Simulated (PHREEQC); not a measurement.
Part of a PHREEQC output (ion-association model, wateq4f.dat) (species under 1e-09 mol/kgw left out):

```
Initial solution 1.

-----------------------------Solution composition------------------------------

	Elements           Molality       Moles

	Al                1.120e-02   1.120e-02
	C(4)              7.200e-04   7.200e-04
	Cl                1.204e-01   1.204e-01
	Na                1.120e-03   1.120e-03
	Ni                6.000e-02   6.000e-02
	S(6)              1.680e-02   1.680e-02

----------------------------Description of solution----------------------------

                                       pH  =   4.459      Charge balance
                                       pe  =   4.000
                        Activity of water  =   0.997
                 Ionic strength (mol/kgw)  =   1.984e-01
                       Mass of water (kg)  =   1.000e+00
                 Total alkalinity (eq/kg)  =   7.200e-04
                       Total CO2 (mol/kg)  =   7.200e-04
                       Temperature (°C)  =  25.00
                  Electrical balance (eq)  =  -4.146e-16
 Percent error, 100*(Cat-|An|)/(Cat+|An|)  =  -0.00
                               Iterations  =  13
                                  Total H  = 1.110133e+02
                                  Total O  = 5.557563e+01

----------------------------Distribution of species----------------------------

                                               Log       Log       Log    mole V
   Species          Molality    Activity  Molality  Activity     Gamma  cm³/mol

   H+              4.355e-05   3.475e-05    -4.361    -4.459    -0.098      0.00
   H2O             5.551e+01   9.967e-01     1.744    -0.001     0.000     18.07
Al            1.120e-02
   AlSO4+          5.123e-03   3.737e-03    -2.290    -2.427    -0.137     (0)
   Al+3            5.119e-03   6.708e-04    -2.291    -3.173    -0.883     (0)
   AlOH+2          6.151e-04   1.911e-04    -3.211    -3.719    -0.508     (0)
   Al(SO4)2-       2.854e-04   2.082e-04    -3.545    -3.682    -0.137     (0)
   Al(OH)2+        5.755e-05   4.297e-05    -4.240    -4.367    -0.127     (0)
   Al(OH)3         1.735e-07   1.816e-07    -6.761    -6.741     0.020     (0)
   AlHSO4+2        3.703e-08   1.152e-08    -7.431    -7.939    -0.507     (0)
   Al(OH)4-        1.346e-08   9.816e-09    -7.871    -8.008    -0.137     (0)
C(4)          7.200e-04
   CO2             6.805e-04   7.123e-04    -3.167    -3.147     0.020     (0)
   NiHCO3+         2.599e-05   1.941e-05    -4.585    -4.712    -0.127     (0)
   HCO3-           1.217e-05   9.087e-06    -4.915    -5.042    -0.127     (0)
   NiCO3           1.344e-06   1.407e-06    -5.872    -5.852     0.020     (0)
   NaHCO3          4.032e-09   4.221e-09    -8.394    -8.375     0.020     (0)
Cl            1.204e-01
   Cl-             1.144e-01   8.148e-02    -0.942    -1.089    -0.147     (0)
   NiCl+           4.241e-03   3.167e-03    -2.373    -2.499    -0.127     (0)
   NiCl2           8.950e-04   9.368e-04    -3.048    -3.028     0.020     (0)
Na            1.120e-03
   Na+             1.110e-03   8.260e-04    -2.955    -3.083    -0.128     (0)
   NaSO4-          9.768e-06   7.293e-06    -5.010    -5.137    -0.127     (0)
   NaHCO3          4.032e-09   4.221e-09    -8.394    -8.375     0.020     (0)
Ni            6.000e-02
   Ni+2            4.976e-02   1.547e-02    -1.303    -1.810    -0.507     (0)
   NiSO4           5.078e-03   5.315e-03    -2.294    -2.274     0.020     (0)
   NiCl+           4.241e-03   3.167e-03    -2.373    -2.499    -0.127     (0)
   NiCl2           8.950e-04   9.368e-04    -3.048    -3.028     0.020     (0)
   NiHCO3+         2.599e-05   1.941e-05    -4.585    -4.712    -0.127     (0)
   Ni(SO4)2-2      1.617e-06   5.028e-07    -5.791    -6.299    -0.507     (0)
   NiCO3           1.344e-06   1.407e-06    -5.872    -5.852     0.020     (0)
   NiOH+           8.204e-08   6.126e-08    -7.086    -7.213    -0.127     (0)
S(6)          1.680e-02
   SO4-2           6.007e-03   1.762e-03    -2.221    -2.754    -0.533     (0)
   AlSO4+          5.123e-03   3.737e-03    -2.290    -2.427    -0.137     (0)
   NiSO4           5.078e-03   5.315e-03    -2.294    -2.274     0.020     (0)
   Al(SO4)2-       2.854e-04   2.082e-04    -3.545    -3.682    -0.137     (0)
   NaSO4-          9.768e-06   7.293e-06    -5.010    -5.137    -0.127     (0)
   HSO4-           8.159e-06   5.952e-06    -5.088    -5.225    -0.137     (0)
   Ni(SO4)2-2      1.617e-06   5.028e-07    -5.791    -6.299    -0.507     (0)
   AlHSO4+2        3.703e-08   1.152e-08    -7.431    -7.939    -0.507     (0)

------------------------------Saturation indices-------------------------------

  Phase               SI** log IAP   log K(298 K,   1 atm)

  Al(OH)3(a)       -0.60     10.20   10.80  Al(OH)3
  Basaluminite      6.43     29.13   22.70  Al4(OH)10SO4
  Boehmite          1.62     10.20    8.58  AlOOH
  Bunsenite        -5.34      7.11   12.45  NiO
  CO2(g)           -1.68     -3.15   -1.47  CO2
  Diaspore          3.32     10.20    6.88  AlOOH
  Gibbsite          2.09     10.20    8.11  Al(OH)3
  H2(g)           -16.92    -20.07   -3.15  H2
  H2O(g)           -1.51     -0.00    1.51  H2O
  Halite           -5.75     -4.17    1.58  NaCl
  Jurbanite         1.76     -1.47   -3.23  AlOHSO4
  Mirabilite       -7.82     -8.93   -1.11  Na2SO4:10H2O
  Morenosite       -2.21     -4.57   -2.36  NiSO4:7H2O
  Nahcolite        -7.58     -8.12   -0.55  NaHCO3
  Natron          -15.78    -17.09   -1.31  Na2CO3:10H2O
  Ni(OH)2          -3.70      7.10   10.80  Ni(OH)2
  Ni4(OH)6SO4     -15.25     16.75   32.00  Ni4(OH)6SO4
  O2(g)           -49.35    -52.25   -2.89  O2
  Retgersite       -2.53     -4.57   -2.04  NiSO4:6H2O
  Thenardite       -8.74     -8.92   -0.18  Na2SO4
  Thermonatrite   -17.20    -17.08    0.12  Na2CO3:H2O
  Trona           -24.41    -25.20   -0.80  NaHCO3:Na2CO3:2H2O

**For a gas, SI = log10(fugacity). Fugacity = pressure * phi / 1 atm.
  For ideal gases, phi = 1.
```

Question: What share of the Al does its main species hold, and what mean charge does dissolved Al carry?

Answer: AlSO4+ holds 46 % of the Al; over all its species the charge per Al is 1.92.

Precipitation was switched off in this run. Examples of supersaturated solids here: Basaluminite, Boehmite (slow to form). Others may be too. Complexes and solids missing from the database can't appear. Rows of some solids may be left out of the saturation table. The pe isn't typed and stays at its default of 4, so the indices of metals, sulfur and redox gases mean little.
